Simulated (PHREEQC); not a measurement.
0.1 mol of SiO2(a) (SiO2) is brought to equilibrium with 1 kg of water, with rising amounts of Na2SO4, at 25 °C. Oxygen alone is held at its pressure in air (log pO2 = -0.68). No CO2 enters from the air. Names ending in (a), (am) or -a are amorphous solids. Solids allowed: SiO2(a). Others were left out.

Base run: PHREEQC, ion-association model, phreeqc.dat. Each further column changes one thing. The table gives pH.

```
Na2SO4 added (mol)  base  temperature from 25 to 45 °C  temperature from 25 to 80 °C
------------------  ----  ----------------------------  ----------------------------
0                   6.26                          6.05                          5.76
0.00417             6.31                          6.12                          5.91
0.00625             6.33                          6.14                          5.94
0.00833             6.34                          6.16                          5.97
0.0125              6.36                          6.18                          6.01
0.0167              6.37                          6.21                          6.04
0.0187              6.38                          6.21                          6.05
0.0208              6.39                          6.22                          6.06
0.025               6.40                          6.24                          6.08
```

 Constants without temperature data keep their 25 °C values here.
